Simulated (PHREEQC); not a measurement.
Part of a PHREEQC output (ion-association model, phreeqc.dat) (species under 1e-09 mol/kgw left out):

```
Initial solution 1.

-----------------------------Solution composition------------------------------

	Elements           Molality       Moles

	Mn(2)             1.600e-03   1.600e-03
	S(6)              5.848e-03   5.848e-03
	Zn                4.800e-05   4.800e-05

----------------------------Description of solution----------------------------

                                       pH  =   2.214      Charge balance
                                       pe  =   4.000
    Specific Conductance (µS/cm,  25°C)  = 2896
                        Density (g/cm³)  =   0.99760
                               Volume (L)  =   1.00307
                        Activity of water  =   1.000
                 Ionic strength (mol/kgw)  =   1.454e-02
                       Mass of water (kg)  =   1.000e+00
                 Total alkalinity (eq/kg)  =  -8.400e-03
                       Temperature (°C)  =  25.00
                  Electrical balance (eq)  =   7.796e-15
 Percent error, 100*(Cat-|An|)/(Cat+|An|)  =   0.00
                               Iterations  =  10
                                  Total H  = 1.110208e+02
                                  Total O  = 5.552961e+01

----------------------------Distribution of species----------------------------

                                               Log       Log       Log    mole V
   Species          Molality    Activity  Molality  Activity     Gamma  cm³/mol

   H+              6.782e-03   6.110e-03    -2.169    -2.214    -0.045      0.00
   H2O             5.551e+01   9.998e-01     1.744    -0.000     0.000     18.07
Mn(2)         1.600e-03
   Mn+2            1.259e-03   7.968e-04    -2.900    -3.099    -0.199    -19.61
   MnSO4           3.407e-04   3.419e-04    -3.468    -3.466     0.001     22.54
S(6)          5.848e-03
   SO4-2           3.876e-03   2.413e-03    -2.412    -2.618    -0.206     14.85
   HSO4-           1.618e-03   1.433e-03    -2.791    -2.844    -0.053     40.36
   MnSO4           3.407e-04   3.419e-04    -3.468    -3.466     0.001     22.54
   ZnSO4           1.238e-05   1.242e-05    -4.907    -4.906     0.001     21.71
   Zn(SO4)2-2      3.955e-07   2.435e-07    -6.403    -6.613    -0.211    -12.70
Zn            4.800e-05
   Zn+2            3.523e-05   2.196e-05    -4.453    -4.658    -0.205    -25.09
   ZnSO4           1.238e-05   1.242e-05    -4.907    -4.906     0.001     21.71
   Zn(SO4)2-2      3.955e-07   2.435e-07    -6.403    -6.613    -0.211    -12.70

------------------------------Saturation indices-------------------------------

  Phase               SI** log IAP   log K(298 K,   1 atm)

  H2(g)           -12.48    -15.58   -3.10  H2
  H2O(g)           -1.50     -0.00    1.50  H2O
  Hausmannite     -44.61     16.42   61.03  Mn3O4
  Manganite       -17.80      7.54   25.34  MnOOH
  O2(g)           -58.33    -61.22   -2.89  O2
  Pyrochroite     -13.87      1.33   15.20  Mn(OH)2
  Pyrolusite      -27.62     13.76   41.38  MnO2:H2O
  Zn(OH)2(e)      -11.73     -0.23   11.50  Zn(OH)2

**For a gas, SI = log10(fugacity). Fugacity = pressure * phi / 1 atm.
  For ideal gases, phi = 1.
```

Task: What share of the Zn does its main species hold, and what mean charge does dissolved Zn carry?

Result: Zn+2 holds 73 % of the Zn; over all its species the charge per Zn is 1.45.

This is a speciation only: nothing precipitates in the calculation. Rows of some solids may be left out of the saturation table. The pe isn't typed and stays at its default of 4, so the indices of metals, sulfur and redox gases mean little.
